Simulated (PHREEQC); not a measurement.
A made-up water analysis in mg/kgw, 80 °C, pH 6.92: Na 5760; K 428; Ca 714; Mg 247; Cl 11200; S(6) as SO4 427; Alkalinity as HCO3 1.08; Ba 2.75.

Cl is adjusted to close the charge balance.
Valence states are taken as typed.

All values are PHREEQC results (Pitzer model, pitzer.dat), not measurements.

Each row changes one thing in this solution. No solid was allowed to form.

```tsv
case	HCO3- (mol/kgw)	CO2 (mol/kgw)	MgOH+ (mol/kgw)	HSO4- (mol/kgw)	CO3-2 (mol/kgw)	MgCO3 (mol/kgw)	SI of Barite (BaSO4)
as made	1.22e-5	1.99e-6	1.93e-6	4.65e-8	3.90e-8	2.29e-8	+0.83
K from 428 to 214 mg/kgw	1.22e-5	1.99e-6	1.94e-6	4.67e-8	3.88e-8	2.31e-8	+0.83
pH from 6.92 to 5.92 at the same alkalinity	1.92e-5	3.12e-5	1.93e-7	4.65e-7	6.12e-9	3.60e-9	+0.83
```

Some of these states are supersaturated (in Barite, for instance). Constants without temperature data keep their 25 °C values here.
